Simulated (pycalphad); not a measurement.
B-Hf solution, phase LIQUID, at 3850 K; mixing quantities and activities refer to the pure elements in the same phase at that temperature, stable or not.

Computed with pycalphad from the COST 507 light-alloy database (1999), at 1 atm. The database dates from 1999; later assessments differ in places, in temperatures and in the compounds included.

The enthalpy of mixing at x = 0.5 is -42.66 kJ/mol.

Q: Take a regular solution with Ω = 4 ΔH(0.5). How do its activities of Hf, and those of an ideal solution, compare with the assessed ones?

A: Ω = -170.6 kJ/mol, a = x exp[Ω(1 − x)²/RT].

```csv
x(Hf),ideal,regular,assessed,assessed / regular
0.02,0.02,0.000120,3.51e-5,0.29
0.05,0.05,0.000407,0.000133,0.33
0.1,0.1,0.00133,0.000524,0.39
0.2,0.2,0.00660,0.00373,0.57
0.3,0.3,0.0220,0.0172,0.78
0.4,0.4,0.0587,0.0588,1.0
0.5,0.5,0.132,0.155,1.2
0.6,0.6,0.256,0.320,1.2
0.7,0.7,0.433,0.531,1.2
0.8,0.8,0.646,0.737,1.1
0.9,0.9,0.853,0.892,1.0
0.95,0.95,0.937,0.949,1.0
0.98,0.98,0.978,0.980,1.0
```
The regular model is symmetric and has no excess entropy; the assessment has an excess entropy of 1.2 J/(mol K) at x = 0.5, and ΔH = -30.12 at x = 0.2 against -22.60 kJ/mol at 0.8.
